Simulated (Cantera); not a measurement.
**Adiabatic ignition**

An adiabatic, constant-volume homogeneous reactor starts with 3.32 % C2H4, 20.3 % O2, 76.4 % N2, equivalence ratio 0.49, at 1775 K and 2400000 Pa.

Model: GRI-Mech 3.0 (53 species, 325 reactions), integrated in Cantera. GRI-Mech 3.0 was tuned for natural gas; its chemistry of ethylene as a main component is partial and can be far from experiment. The pressure lies above the range GRI-Mech 3.0 was tuned for (to about 10 atm).

```json
[
 {"t (s)": "6.00e-6", "T (K)": "2984", "P (bar)": "40.8", "x C2H4": "<1e-12", "x O2": "0.101", "x H2O": "0.0576", "x CH3": "<1e-12", "x NO2": "5.90e-6", "x C2H6": "<1e-12"},
 {"t (s)": "1.79e-5", "T (K)": "2975", "P (bar)": "40.7", "x C2H4": "<1e-12", "x O2": "0.0981", "x H2O": "0.0578", "x CH3": "<1e-12", "x NO2": "1.89e-5", "x C2H6": "<1e-12"},
 {"t (s)": "5.34e-5", "T (K)": "2956", "P (bar)": "40.4", "x C2H4": "<1e-12", "x O2": "0.0935", "x H2O": "0.0582", "x CH3": "<1e-12", "x NO2": "4.32e-5", "x C2H6": "<1e-12"},
 {"t (s)": "0.000159", "T (K)": "2939", "P (bar)": "40.1", "x C2H4": "<1e-12", "x O2": "0.0892", "x H2O": "0.0585", "x CH3": "<1e-12", "x NO2": "6.50e-5", "x C2H6": "<1e-12"},
 {"t (s)": "0.000475", "T (K)": "2936", "P (bar)": "40.1", "x C2H4": "<1e-12", "x O2": "0.0883", "x H2O": "0.0586", "x CH3": "<1e-12", "x NO2": "6.91e-5", "x C2H6": "<1e-12"},
 {"t (s)": "0.00142", "T (K)": "2936", "P (bar)": "40.1", "x C2H4": "<1e-12", "x O2": "0.0883", "x H2O": "0.0586", "x CH3": "<1e-12", "x NO2": "6.91e-5", "x C2H6": "<1e-12"},
 {"t (s)": "0.00423", "T (K)": "2936", "P (bar)": "40.1", "x C2H4": "<1e-12", "x O2": "0.0883", "x H2O": "0.0586", "x CH3": "<1e-12", "x NO2": "6.91e-5", "x C2H6": "<1e-12"},
 {"t (s)": "0.0126", "T (K)": "2936", "P (bar)": "40.1", "x C2H4": "<1e-12", "x O2": "0.0883", "x H2O": "0.0586", "x CH3": "<1e-12", "x NO2": "6.91e-5", "x C2H6": "<1e-12"},
 {"t (s)": "0.0377", "T (K)": "2936", "P (bar)": "40.1", "x C2H4": "<1e-12", "x O2": "0.0883", "x H2O": "0.0586", "x CH3": "<1e-12", "x NO2": "6.91e-5", "x C2H6": "<1e-12"},
 {"t (s)": "0.112", "T (K)": "2936", "P (bar)": "40.1", "x C2H4": "<1e-12", "x O2": "0.0883", "x H2O": "0.0586", "x CH3": "<1e-12", "x NO2": "6.91e-5", "x C2H6": "<1e-12"},
 {"t (s)": "0.335", "T (K)": "2936", "P (bar)": "40.1", "x C2H4": "<1e-12", "x O2": "0.0883", "x H2O": "0.0586", "x CH3": "<1e-12", "x NO2": "6.91e-5", "x C2H6": "<1e-12"},
 {"t (s)": "1.00", "T (K)": "2936", "P (bar)": "40.1", "x C2H4": "<1e-12", "x O2": "0.0883", "x H2O": "0.0586", "x CH3": "<1e-12", "x NO2": "6.91e-5", "x C2H6": "<1e-12"}
]
```
x: mole fraction; the columns are a selection and need not sum to one.

```yaml
time_of_steepest_temperature_rise: 1.00 µs
temperature at 1.00 s: 2936 K
equilibrium_temperature: 2936 K
x(C2H4) at 1.00 s: <1e-12 (gas-phase equilibrium <1e-12)
x(O2) at 1.00 s: 0.0883 (gas-phase equilibrium 0.0883)
x(H2O) at 1.00 s: 0.0586 (gas-phase equilibrium 0.0586)
```
